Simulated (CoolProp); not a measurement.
The fluid at 293.15 K and 0.354 MPa expands adiabatically to 0.0539 MPa with isentropic efficiency 1. The same conditions are run with several fluids, on thermodynamics alone (safety and materials aside).

Values from CoolProp's reference Helmholtz-energy equation of state of each fluid (R1234yf: Lemmon 2022; R410A: Lemmon 2003; propylene: Lemmon 2013; C2F6 (R116): Lemmon 2006; ammonia: Gao 2020). Blends and air are pseudo-pure fits.

Q: Rank R1234yf, R410A, propylene, C2F6 (R116), ammonia by work (kJ/kg), highest first.

A: ammonia (218), propylene (92.0), R410A (52.8), R1234yf (35.0), C2F6 (R116) (30.0)

```tsv
fluid	final temperature (K)	final phase	final density (kg/m³)
R1234yf	245.1	gas	3.09
R410A	217.2	gas	2.22
propylene	221.5	gas	1.26
C2F6 (R116)	249.2	gas	3.63
ammonia	228.0	two-phase, vapour fraction 0.929	0.531
```
